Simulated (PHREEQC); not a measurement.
PHREEQC input (ion-association model, phreeqc.dat):

```
SOLUTION 1
  temp 25
  units mmol/kgw
  pH 7 charge
  N(5) 56
  Cu(2) 28
  B 0.63
  F 2.52
  Cl 0.111
  Fe(3) 0.037
  C(4) 1 CO2(g) 0
END
```

Output (species under 1e-12 mol/kgw left out):

```
Initial solution 1.

-----------------------------Solution composition------------------------------

	Elements           Molality       Moles

	B                 6.300e-04   6.300e-04
	C(4)              3.334e-02   3.334e-02  Equilibrium with CO2(g)
	Cl                1.110e-04   1.110e-04
	Cu(2)             2.800e-02   2.800e-02
	F                 2.520e-03   2.520e-03
	Fe(3)             3.700e-05   3.700e-05
	N(5)              5.600e-02   5.600e-02

----------------------------Description of solution----------------------------

                                       pH  =   2.952      Charge balance
                                       pe  =   4.000
    Specific Conductance (µS/cm,  25°C)  = 5981
                        Density (g/cm³)  =   1.00171
                               Volume (L)  =   1.00509
                        Activity of water  =   0.998
                 Ionic strength (mol/kgw)  =   8.480e-02
                       Mass of water (kg)  =   1.000e+00
                 Total alkalinity (eq/kg)  =  -2.594e-03
                       Total CO2 (mol/kg)  =   3.334e-02
                       Temperature (°C)  =  25.00
                  Electrical balance (eq)  =   9.666e-17
 Percent error, 100*(Cat-|An|)/(Cat+|An|)  =   0.00
                               Iterations  =  13
                                  Total H  = 1.110167e+02
                                  Total O  = 5.574274e+01

----------------------------Distribution of species----------------------------

                                               Log       Log       Log    mole V
   Species          Molality    Activity  Molality  Activity     Gamma  cm³/mol

   H+              1.343e-03   1.118e-03    -2.872    -2.952    -0.080      0.00
   OH-             1.167e-11   9.036e-12   -10.933   -11.044    -0.111     -3.77
   H2O             5.551e+01   9.979e-01     1.744    -0.001     0.000     18.07
B             6.300e-04
   H3BO3           5.587e-04   5.697e-04    -3.253    -3.244     0.008     39.23
   BF4-            4.171e-05   3.298e-05    -4.380    -4.482    -0.102     (0)
   BF2(OH)2-       1.601e-05   1.266e-05    -4.796    -4.898    -0.102     (0)
   BF3OH-          1.341e-05   1.060e-05    -4.873    -4.975    -0.102     (0)
   BF(OH)3-        1.956e-07   1.546e-07    -6.709    -6.811    -0.102     (0)
   H2BO3-          3.709e-10   2.933e-10    -9.431    -9.533    -0.102     (0)
C(4)          3.334e-02
   CO2             3.319e-02   3.384e-02    -1.479    -1.471     0.008     34.43
   CuHCO3+         9.899e-05   7.826e-05    -4.004    -4.106    -0.102     (0)
   (CO2)2          2.061e-05   2.102e-05    -4.686    -4.677     0.008     68.87
   HCO3-           1.684e-05   1.344e-05    -4.774    -4.872    -0.098     25.12
   CuCO3           3.450e-08   3.518e-08    -7.462    -7.454     0.008     (0)
   CO3-2           1.389e-12   5.637e-13   -11.857   -12.249    -0.392     -4.25
Cl            1.110e-04
   Cl-             1.076e-04   8.379e-05    -3.968    -4.077    -0.109     18.32
   CuCl+           3.356e-06   2.621e-06    -5.474    -5.582    -0.107      0.91
   CuCl2           1.157e-10   1.179e-10    -9.937    -9.928     0.008     31.02
   FeCl+2          3.336e-12   1.322e-12   -11.477   -11.879    -0.402     (0)
Cu(2)         2.800e-02
   Cu+2            2.772e-02   1.162e-02    -1.557    -1.935    -0.377    -25.99
   CuF+            1.824e-04   1.442e-04    -3.739    -3.841    -0.102     (0)
   CuHCO3+         9.899e-05   7.826e-05    -4.004    -4.106    -0.102     (0)
   CuCl+           3.356e-06   2.621e-06    -5.474    -5.582    -0.107      0.91
   CuOH+           1.329e-07   1.038e-07    -6.877    -6.984    -0.107     (0)
   CuCO3           3.450e-08   3.518e-08    -7.462    -7.454     0.008     (0)
   Cu2(OH)2+2      1.206e-08   4.710e-09    -7.919    -8.327    -0.408     (0)
   Cu(OH)2         1.898e-10   1.935e-10    -9.722    -9.713     0.008     (0)
   CuCl2           1.157e-10   1.179e-10    -9.937    -9.928     0.008     31.02
F             2.520e-03
   HF              1.121e-03   1.143e-03    -2.950    -2.942     0.008     12.50
   F-              8.810e-04   6.819e-04    -3.055    -3.166    -0.111     -1.07
   CuF+            1.824e-04   1.442e-04    -3.739    -3.841    -0.102     (0)
   BF4-            4.171e-05   3.298e-05    -4.380    -4.482    -0.102     (0)
   FeF2+           1.932e-05   1.533e-05    -4.714    -4.814    -0.100     (0)
   FeF3            1.625e-05   1.657e-05    -4.789    -4.781     0.008     (0)
   BF2(OH)2-       1.601e-05   1.266e-05    -4.796    -4.898    -0.102     (0)
   BF3OH-          1.341e-05   1.060e-05    -4.873    -4.975    -0.102     (0)
   HF2-            3.783e-06   2.991e-06    -5.422    -5.524    -0.102     22.31
   FeF+2           1.425e-06   5.647e-07    -5.846    -6.248    -0.402     (0)
   BF(OH)3-        1.956e-07   1.546e-07    -6.709    -6.811    -0.102     (0)
Fe(3)         3.700e-05
   FeF2+           1.932e-05   1.533e-05    -4.714    -4.814    -0.100     (0)
   FeF3            1.625e-05   1.657e-05    -4.789    -4.781     0.008     (0)
   FeF+2           1.425e-06   5.647e-07    -5.846    -6.248    -0.402     (0)
   FeOH+2          7.598e-09   3.012e-09    -8.119    -8.521    -0.402     (0)
   Fe+3            2.732e-09   5.225e-10    -8.564    -9.282    -0.718     (0)
   Fe(OH)2+        1.116e-09   8.904e-10    -8.952    -9.050    -0.098     (0)
   FeCl+2          3.336e-12   1.322e-12   -11.477   -11.879    -0.402     (0)
N(5)          5.600e-02
   NO3-            5.600e-02   4.293e-02    -1.252    -1.367    -0.115     29.74

------------------------------Saturation indices-------------------------------

  Phase               SI** log IAP   log K(298 K,   1 atm)

  CO2(g)           -0.00     -1.47   -1.47  CO2	 Pressure   1.0 atm, phi 0.994
  Fe(OH)3(a)       -5.32     -0.43    4.89  Fe(OH)3
  Goethite          0.57     -0.43   -1.00  FeOOH
  H2(g)           -13.95    -17.05   -3.10  H2
  H2O(g)           -1.50     -0.00    1.50  H2O
  Hematite          3.15     -0.86   -4.01  Fe2O3
  O2(g)           -55.38    -58.28   -2.89  O2

**For a gas, SI = log10(fugacity). Fugacity = pressure * phi / 1 atm.
  For ideal gases, phi = 1.
```

No solid was allowed to form. Examples of supersaturated solids here: Hematite (slow to form), Goethite (slow to form). Others may be too. Species that the database lacks are ignored. Real BF4- forms and hydrolyses slowly; the run takes it at equilibrium. Fluoro complexes past AlF4- and FeF3 are missing from the database. Rows of some solids may be left out of the saturation table. The pe isn't typed and stays at its default of 4, so the indices of metals, sulfur and redox gases mean little.
